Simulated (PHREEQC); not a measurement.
0.049 g of hydrous ferric oxide (600 m²/g; 0.2 weak and 0.005 strong sites per Fe, Dzombak-Morel constants, diffuse double layer) in 1 kg of water with 0.3 mol/kgw of an inert sodium salt and 1.6e-05 mol/kgw BaCl2 and 2.9e-05 mol/kgw H3BO3, at 25 °C; the pH is set by adding NaOH or the inert anion's acid. Oxygen is held at 0.21 atm. CO2 from the air is kept out. No solid was allowed to form.

Base run: PHREEQC, ion-association model, wateq4f.dat. Each further column changes one thing. The table gives Ba sorbed (%).

| pH | base | no electrostatic term (-no_edl) | background salt from 0.3 to 0.03 mol/kgw | oxide from 0.049 to 0.24 g/kgw | 7.4e-05 mol/kgw CdCl2 added |
|---|---|---|---|---|---|
| 4 | 0.0 | 0.0 | 0.0 | 0.0 | 0.0 |
| 5.33 | 0.0 | 0.2 | 0.0 | 0.0 | 0.0 |
| 6.67 | 0.1 | 3.1 | 0.1 | 0.7 | 0.0 |
| 8 | 6.0 | 7.9 | 8.2 | 25.4 | 0.0 |
| 9.33 | 17.9 | 4.3 | 21.4 | 76.5 | 0.0 |
| 10.67 | 56.5 | 0.5 | 87.6 | 97.2 | 0.1 |
| 12 | 85.8 | 0.2 | 99.4 | 99.5 | 7.0 |

 In at least one series the solution becomes supersaturated in solids that the run did not let form, among them Cd(OH)2.
